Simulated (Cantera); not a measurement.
An adiabatic, constant-pressure homogeneous reactor starts with C₂H₄ : O₂ : N₂ = 1 : 3.45 : 30.3 (molar parts), equivalence ratio 0.87, at 1175 K and 101000 Pa. Integrator tolerance rtol = 1e-08.

Detailed kinetics in Cantera: GRI-Mech 3.0 (53 species, 325 reactions). GRI-Mech 3.0 was tuned for natural gas; its chemistry of ethylene as a main component is partial and can be far from experiment.

Task: What does this change do: constant volume in place of constant pressure?

Result: 
```json
[
 {"quantity": "time of steepest temperature rise", "before": "0.942 ms", "after": "0.910 ms"},
 {"quantity": "temperature at 10.0 s", "before": "2160 K", "after": "2375 K"},
 {"quantity": "equilibrium temperature", "before": "2160 K", "after": "2375 K"},
 {"quantity": "x(C₂H₄) at 10.0 s", "before": "<1e-12 (gas-phase equilibrium <1e-12)", "after": "<1e-12 (gas-phase equilibrium <1e-12)"},
 {"quantity": "x(O₂) at 10.0 s", "before": "0.0123 (gas-phase equilibrium 0.0123)", "after": "0.0130 (gas-phase equilibrium 0.0130)"},
 {"quantity": "x(CH₃) at 10.0 s", "before": "<1e-12 (gas-phase equilibrium <1e-12)", "after": "<1e-12 (gas-phase equilibrium <1e-12)"},
 {"quantity": "x(H) at 10.0 s", "before": "9.45e-5 (gas-phase equilibrium 9.45e-5)", "after": "0.000322 (gas-phase equilibrium 0.000322)"},
 {"quantity": "x(CH₄) at 10.0 s", "before": "<1e-12 (gas-phase equilibrium <1e-12)", "after": "<1e-12 (gas-phase equilibrium <1e-12)"},
 {"quantity": "x(NO) at 10.0 s", "before": "0.00294 (gas-phase equilibrium 0.00294)", "after": "0.00477 (gas-phase equilibrium 0.00477)"},
 {"quantity": "x(CO₂) at 10.0 s", "before": "0.0552 (gas-phase equilibrium 0.0552)", "after": "0.0515 (gas-phase equilibrium 0.0515)"}
]
```
